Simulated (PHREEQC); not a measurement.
## Polishing slurry liquid

Consider water at 30 °C with 9.7 mmol/kgw K2CO3, 0.014 mmol/kgw (NH4)2SiF6 and 0.48 mmol/kgw H3BO3. Closed to the air; pH follows from the charge balance.

The numbers come from PHREEQC with the ion-association model, wateq4f.dat.

Q: Give the saturation index SI = log(IAP/K) of Chalcedony (SiO2), Quartz (SiO2), before anything precipitates. Which could form?

A: Chalcedony -2.50; Quartz -2.08. All of them are undersaturated. (pH 10.79.)

SiF6-2 is the database's only silicon fluoride. Real BF4- forms and hydrolyses slowly; the run takes it at equilibrium.
